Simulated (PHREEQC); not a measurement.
PHREEQC input (ion-association model, phreeqc.dat):

```
SOLUTION 1
  temp 5
  units mol/kgw
  pH 7 charge
  C(4) 0.0038
  Na 0.1838
  F 0.18
  Br 0.04
END
```

Output (species under 1e-10 mol/kgw left out):

```
Initial solution 1.

-----------------------------Solution composition------------------------------

	Elements           Molality       Moles

	Br                4.000e-02   4.000e-02
	C(4)              3.800e-03   3.800e-03
	F                 1.800e-01   1.800e-01
	Na                1.838e-01   1.838e-01

----------------------------Description of solution----------------------------

                                       pH  =   3.562      Charge balance
                                       pe  =   4.000
    Specific Conductance (µS/cm,   5°C)  = 8910
                        Density (g/cm³)  =   1.01002
                               Volume (L)  =   1.00102
                        Activity of water  =   0.993
                 Ionic strength (mol/kgw)  =   1.773e-01
                       Mass of water (kg)  =   1.000e+00
                 Total alkalinity (eq/kg)  =  -3.620e-02
                       Total CO2 (mol/kg)  =   3.800e-03
                       Temperature (°C)  =   5.00
                  Electrical balance (eq)  =  -8.922e-17
 Percent error, 100*(Cat-|An|)/(Cat+|An|)  =  -0.00
                               Iterations  =   8
                                  Total H  = 1.110486e+02
                                  Total O  = 5.551382e+01

----------------------------Distribution of species----------------------------

                                               Log       Log       Log    mole V
   Species          Molality    Activity  Molality  Activity     Gamma  cm³/mol

   H+              3.397e-04   2.741e-04    -3.469    -3.562    -0.093      0.00
   H2O             5.551e+01   9.934e-01     1.744    -0.003     0.000     18.02
Br            4.000e-02
   Br-             4.000e-02   2.848e-02    -1.398    -1.545    -0.147     23.36
C(4)          3.800e-03
   CO2             3.794e-03   3.952e-03    -2.421    -2.403     0.018     33.37
   HCO3-           5.744e-06   4.361e-06    -5.241    -5.360    -0.120     23.21
   NaHCO3          3.577e-07   3.726e-07    -6.446    -6.429     0.018      1.80
   (CO2)2          1.311e-07   1.365e-07    -6.883    -6.865     0.018     66.74
F             1.800e-01
   F-              1.272e-01   9.198e-02    -0.896    -1.036    -0.141     -1.63
   HF              2.573e-02   2.681e-02    -1.589    -1.572     0.018     11.23
   HF2-            1.013e-02   7.683e-03    -1.994    -2.114    -0.120     20.88
   NaF             6.838e-03   7.122e-03    -2.165    -2.147     0.018      6.22
Na            1.838e-01
   Na+             1.770e-01   1.346e-01    -0.752    -0.871    -0.119     -2.36
   NaF             6.838e-03   7.122e-03    -2.165    -2.147     0.018      6.22
   NaHCO3          3.577e-07   3.726e-07    -6.446    -6.429     0.018      1.80

------------------------------Saturation indices-------------------------------

  Phase               SI** log IAP   log K(278 K,   1 atm)

  CO2(g)           -1.21     -2.40   -1.19  CO2
  H2(g)           -15.15    -18.18   -3.03  H2
  H2O(g)           -2.06     -0.00    2.06  H2O
  O2(g)           -60.23    -62.94   -2.71  O2

**For a gas, SI = log10(fugacity). Fugacity = pressure * phi / 1 atm.
  For ideal gases, phi = 1.
```

No solid was allowed to form. Constants without temperature data keep their 25 °C values here. Rows of some solids may be left out of the saturation table. The pe isn't typed and stays at its default of 4, so the indices of metals, sulfur and redox gases mean little. The printed conductance leaves out ions that have no diffusion coefficient in the database. Solids whose constants lack an enthalpy keep their 25 °C log K in the table.
